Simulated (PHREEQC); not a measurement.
0.81 mol of Quartz (SiO2) reacts with 1 kg of water holding 0.00037 mol NaCl at 25 °C by the database's rate law, with 4 m² per mol, salt factor 1.6. Oxygen alone is held at its pressure in air (log pO2 = -0.68). CO2 from the air is kept out. Solids allowed: Halite. Others were left out.

Model: ion-association model, phreeqc.dat, run in PHREEQC.

```
time (s)    pH  dissolved Si (mol/kgw)  SI of Quartz
--------  ----  ----------------------  ------------
20000     7.00                 2.11e-9         -4.70
31700     7.00                 3.34e-9         -4.50
50200     7.00                 5.29e-9         -4.30
79600     7.00                 8.38e-9         -4.10
126000    7.00                 1.33e-8         -3.90
200000    7.00                 2.11e-8         -3.70
317000    7.00                 3.34e-8         -3.50
502000    7.00                 5.29e-8         -3.30
796000    7.00                 8.38e-8         -3.10
1260000   7.00                 1.33e-7         -2.90
2000000   7.00                 2.10e-7         -2.70
3170000   7.00                 3.33e-7         -2.50
5020000   7.00                 5.27e-7         -2.30
7960000   6.99                 8.35e-7         -2.10
1.26e7    6.99                 1.32e-6         -1.90
2.00e7    6.99                 2.08e-6         -1.70
```
